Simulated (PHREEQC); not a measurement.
PHREEQC input (ion-association model, phreeqc.dat):

```
SOLUTION 1
  temp 25
  units mmol/kgw
  pH 7 charge
  S(6) 11.7
  Cu(2) 5.2
  Cl 18
  Na 13
END
```

Output (species under 1e-08 mol/kgw left out):

```
Initial solution 1.

-----------------------------Solution composition------------------------------

	Elements           Molality       Moles

	Cl                1.800e-02   1.800e-02
	Cu(2)             5.200e-03   5.200e-03
	Na                1.300e-02   1.300e-02
	S(6)              1.170e-02   1.170e-02

----------------------------Description of solution----------------------------

                                       pH  =   1.924      Charge balance
                                       pe  =   4.000
    Specific Conductance (µS/cm,  25°C)  = 7283
                        Density (g/cm³)  =   0.99896
                               Volume (L)  =   1.00345
                        Activity of water  =   0.999
                 Ionic strength (mol/kgw)  =   4.480e-02
                       Mass of water (kg)  =   1.000e+00
                 Total alkalinity (eq/kg)  =  -1.800e-02
                       Temperature (°C)  =  25.00
                  Electrical balance (eq)  =   2.751e-13
 Percent error, 100*(Cat-|An|)/(Cat+|An|)  =   0.00
                               Iterations  =   9
                                  Total H  = 1.110304e+02
                                  Total O  = 5.555302e+01

----------------------------Distribution of species----------------------------

                                               Log       Log       Log    mole V
   Species          Molality    Activity  Molality  Activity     Gamma  cm³/mol

   H+              1.387e-02   1.190e-02    -1.858    -1.924    -0.066      0.00
   H2O             5.551e+01   9.990e-01     1.744    -0.000     0.000     18.07
Cl            1.800e-02
   Cl-             1.790e-02   1.471e-02    -1.747    -1.832    -0.085     18.24
   CuCl+           9.390e-05   7.730e-05    -4.027    -4.112    -0.084      0.82
   CuCl2           6.043e-07   6.106e-07    -6.219    -6.214     0.004     31.02
Cu(2)         5.200e-03
   Cu+2            3.939e-03   1.953e-03    -2.405    -2.709    -0.305    -26.14
   CuSO4           1.167e-03   1.179e-03    -2.933    -2.928     0.004     13.09
   CuCl+           9.390e-05   7.730e-05    -4.027    -4.112    -0.084      0.82
   CuCl2           6.043e-07   6.106e-07    -6.219    -6.214     0.004     31.02
Na            1.300e-02
   Na+             1.281e-02   1.065e-02    -1.892    -1.973    -0.080     -1.23
   NaSO4-          1.890e-04   1.578e-04    -3.723    -3.802    -0.078     15.34
S(6)          1.170e-02
   SO4-2           6.210e-03   2.957e-03    -2.207    -2.529    -0.322     15.19
   HSO4-           4.134e-03   3.421e-03    -2.384    -2.466    -0.082     40.44
   CuSO4           1.167e-03   1.179e-03    -2.933    -2.928     0.004     13.09
   NaSO4-          1.890e-04   1.578e-04    -3.723    -3.802    -0.078     15.34

------------------------------Saturation indices-------------------------------

  Phase               SI** log IAP   log K(298 K,   1 atm)

  H2(g)           -11.90    -15.00   -3.10  H2
  H2O(g)           -1.50     -0.00    1.50  H2O
  Halite           -5.38     -3.81    1.57  NaCl
  O2(g)           -59.49    -62.38   -2.89  O2

**For a gas, SI = log10(fugacity). Fugacity = pressure * phi / 1 atm.
  For ideal gases, phi = 1.
```

Precipitation was switched off in this run. Rows of some solids may be left out of the saturation table. The pe isn't typed and stays at its default of 4, so the indices of metals, sulfur and redox gases mean little.
